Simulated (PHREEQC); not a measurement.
PHREEQC input (ion-association model, phreeqc.dat):

```
SOLUTION 1
  temp 20
  units mol/kgw
  pH 7 charge
  S(6) 0.051
  Na 0.051
  N(-3) 0.00058
END
```

Output:

```
Initial solution 1.

-----------------------------Solution composition------------------------------

	Elements           Molality       Moles

	N(-3)             5.800e-04   5.800e-04
	Na                5.100e-02   5.100e-02
	S(6)              5.100e-02   5.100e-02

----------------------------Description of solution----------------------------

                                       pH  =   1.652      Charge balance
                                       pe  =   4.000
    Specific Conductance (µS/cm,  20°C)  = 12231
                        Density (g/cm³)  =   1.00302
                               Volume (L)  =   1.00310
                        Activity of water  =   0.998
                 Ionic strength (mol/kgw)  =   1.015e-01
                       Mass of water (kg)  =   1.000e+00
                 Total alkalinity (eq/kg)  =  -5.042e-02
                       Temperature (°C)  =  20.00
                  Electrical balance (eq)  =  -6.502e-14
 Percent error, 100*(Cat-|An|)/(Cat+|An|)  =  -0.00
                               Iterations  =   9
                                  Total H  = 1.110652e+02
                                  Total O  = 5.571022e+01

----------------------------Distribution of species----------------------------

                                               Log       Log       Log    mole V
   Species          Molality    Activity  Molality  Activity     Gamma  cm³/mol

   H+              2.695e-02   2.226e-02    -1.569    -1.652    -0.083      0.00
   OH-             4.027e-13   3.068e-13   -12.395   -12.513    -0.118     -3.96
   H2O             5.551e+01   9.978e-01     1.744    -0.001     0.000     18.05
H(0)          7.211e-15
   H2              3.605e-15   3.691e-15   -14.443   -14.433     0.010     28.61
N(-3)         5.800e-04
   NH4+            5.198e-04   3.873e-04    -3.284    -3.412    -0.128     18.00
   NH4SO4-         6.020e-05   4.707e-05    -4.220    -4.327    -0.107     36.57
   NH3             6.762e-12   6.921e-12   -11.170   -11.160     0.010     24.19
Na            5.100e-02
   Na+             4.878e-02   3.833e-02    -1.312    -1.416    -0.105     -1.36
   NaSO4-          2.225e-03   1.755e-03    -2.653    -2.756    -0.103     16.42
   NaOH            1.149e-24   1.176e-24   -23.940   -23.930     0.010     (0)
O(0)          0.000e+00
   O2              0.000e+00   0.000e+00   -65.167   -65.157     0.010     29.98
S(6)          5.100e-02
   SO4-2           2.525e-02   9.435e-03    -1.598    -2.025    -0.428     14.83
   HSO4-           2.347e-02   1.835e-02    -1.630    -1.736    -0.107     40.16
   NaSO4-          2.225e-03   1.755e-03    -2.653    -2.756    -0.103     16.42
   NH4SO4-         6.020e-05   4.707e-05    -4.220    -4.327    -0.107     36.57

------------------------------Saturation indices-------------------------------

  Phase               SI** log IAP   log K(293 K,   1 atm)

  H2(g)           -11.34    -14.43   -3.09  H2
  H2O(g)           -1.63     -0.00    1.63  H2O
  NH3(g)          -13.06    -11.16    1.90  NH3
  O2(g)           -62.30    -65.16   -2.85  O2

**For a gas, SI = log10(fugacity). Fugacity = pressure * phi / 1 atm.
  For ideal gases, phi = 1.
```

This is a speciation only: nothing precipitates in the calculation. Complexes and solids missing from the database can't appear. Rows of some solids may be left out of the saturation table. The pe isn't typed and stays at its default of 4, so the indices of metals, sulfur and redox gases mean little.
